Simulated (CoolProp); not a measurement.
The fluid at 298.15 K and 0.0231 MPa flows at 3.8 m/s in a round tube of 4.6 mm bore and 0.25 µm roughness, fully developed (64/Re and Nu = 3.66 if laminar; Colebrook and Gnielinski if turbulent). The same conditions are run with several fluids, on thermodynamics alone (safety and materials aside).

Model: reference Helmholtz-energy equation of state of each fluid (R245fa: Akasaka 2015; oxygen: Schmidt 1985; CHF3 (R23): Penoncello 2003; n-pentane: Thol 2019; nitrogen: Span 2000), in CoolProp.

| fluid | Reynolds number | Darcy friction factor | pressure drop (Pa/m) | heat-transfer coefficient (W/(m² K)) | mass flow (kg/h) |
|---|---|---|---|---|---|
| R245fa | 1860 | 0.0343 | … | … | 0.286 |
| oxygen | 254 | 0.252 | … | … | 0.0678 |
| CHF3 (R23) | 766 | 0.0836 | 85.7 | 10.8 | 0.149 |
| n-pentane | … | 0.0364 | … | … | … |
| nitrogen | 256 | 0.250 | 102 | 20.5 | 0.0593 |

**Question.** Complete the blanks.

**Answer.** 
- R245fa, pressure drop (Pa/m): 67.9
- R245fa, heat-transfer coefficient (W/(m² K)): 12.5
- oxygen, pressure drop (Pa/m): 118
- oxygen, heat-transfer coefficient (W/(m² K)): 20.9
- n-pentane, Reynolds number: 1760
- n-pentane, pressure drop (Pa/m): 38.8
- n-pentane, heat-transfer coefficient (W/(m² K)): 11.5
- n-pentane, mass flow (kg/h): 0.155

Transport values come from each fluid's own correlations; those of R245fa, n-pentane are estimates that may be off by 10 % or more.
